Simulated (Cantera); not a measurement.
Standard-state values (1 bar) from the NASA 1993 polynomials, evaluated with Cantera. Values are per mole of reaction as written; species without (g) are pure solids or liquids, kept so even where they would boil at 1 bar.

TiCl2 + 2 TiO2 ⇌ Ti2O3 + TiOCl2(g), with ΔH° = 338.6 kJ and ΔS° = 210.5 J/K at 300 K.

Q: How far is the shortcut ΔG° ≈ ΔH°(300 K) − T·ΔS°(300 K) from the full temperature-dependent value at 423, 448, 473, 498, 523, 548 K?

A: 
| T (K) | shortcut (kJ) | full (kJ) | difference (kJ) | difference in log10 K |
|---|---|---|---|---|
| 423 | 249.5 | 249.8 | -0.3 | 0.03 |
| 448 | 244.3 | 244.6 | -0.3 | 0.04 |
| 473 | 239.0 | 239.4 | -0.4 | 0.04 |
| 498 | 233.8 | 234.2 | -0.4 | 0.04 |
| 523 | 228.5 | 228.9 | -0.4 | 0.04 |
| 548 | 223.2 | 223.7 | -0.5 | 0.04 |
The shortcut ignores the heat-capacity change of the reaction.
